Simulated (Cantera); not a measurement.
Feed: 1 mol SiC, 0.73 mol CO2, a varied amount of N2, equilibrated at 1325 K and 1.00 bar.

Equilibrium computed with Cantera from the NASA thermochemical tables; the gas is ideal and each condensed phase is pure. Candidate condensed phases: C, Si, SiC, SiO2, Si2N2O, Si3N4; 34 gas species. N2 is the only nitrogen source here; it is nearly inert below about 1500 K, so the nitride shown seldom forms there in practice. Mutual solubility and eutectic melting of coexisting phases are not modelled. The tables hold silica as quartz up to 1696 K and as liquid above; real silica turns to tridymite and cristobalite and melts near 1996 K. The numbers say what is thermodynamically allowed, not how fast it happens.

log p: log10 of the partial pressure in bar; n: condensed amount in mol.

```
n(N2) (mol)  log p N2  log p CO  log p CO2  log p SiO  n C(graphite)  n SiO2(β-quartz)  n Si2N2O(s)
-----------  --------  --------  ---------  ---------  -------------  ----------------  -----------
3.5             -0.03     -1.16      -4.74      -7.96           1.49             0.481        0.259
5.2             -0.03     -1.16      -4.74      -7.96           1.37             0.400        0.300
7.6             -0.03     -1.16      -4.74      -7.96           1.20             0.285        0.358
11              -0.03     -1.16      -4.74      -7.96          0.954             0.122        0.439
17              -0.02         …          …      -8.01          0.770                 0        0.500
25              -0.02         …          …          …          0.770                 0        0.500
36              -0.01     -1.58      -5.57      -8.17          0.770                 0        0.500
54              -0.01     -1.75      -5.92      -8.26          0.770                 0        0.500
79              -0.01     -1.92      -6.25      -8.35          0.770                 0        0.500
120              0.00     -2.10      -6.61      -8.44          0.770                 0        0.500
```

Question: What belongs in the gaps?

Answer: 
- 17, log p CO: -1.26
- 17, log p CO2: -4.93
- 25, log p CO: -1.42
- 25, log p CO2: -5.26
- 25, log p SiO: -8.09
